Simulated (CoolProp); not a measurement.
The fluid at 287.64 K and 3.88 MPa flows at 3.6 m/s in a round tube of 20 mm bore and 15 µm roughness, fully developed (64/Re and Nu = 3.66 if laminar; Colebrook and Gnielinski if turbulent). The same conditions are run with several fluids, on thermodynamics alone (safety and materials aside).

Values from CoolProp's reference Helmholtz-energy equation of state of each fluid (C2F6 (R116): Lemmon 2006; R1234yf: Lemmon 2022; ammonia: Gao 2020; R123: Younglove 1994; ethanol: Schroeder 2014).

Task: Rank C2F6 (R116), R1234yf, ammonia, R123, ethanol by Reynolds number, highest first.

Result: C2F6 (R116) (853000), R1234yf (463000), ammonia (300000), R123 (218000), ethanol (42100)

```csv
fluid,Darcy friction factor,pressure drop (Pa/m),heat-transfer coefficient (W/(m² K)),mass flow (kg/h)
C2F6 (R116),0.0188,6420,7760,4300
R1234yf,0.0191,7110,7290,4670
ammonia,0.0195,3920,22400,2530
R123,0.0199,9660,5370,6110
ethanol,0.0240,6190,3740,3250
```

Transport values come from each fluid's own correlations; those of C2F6 (R116), R1234yf are estimates that may be off by 10 % or more.
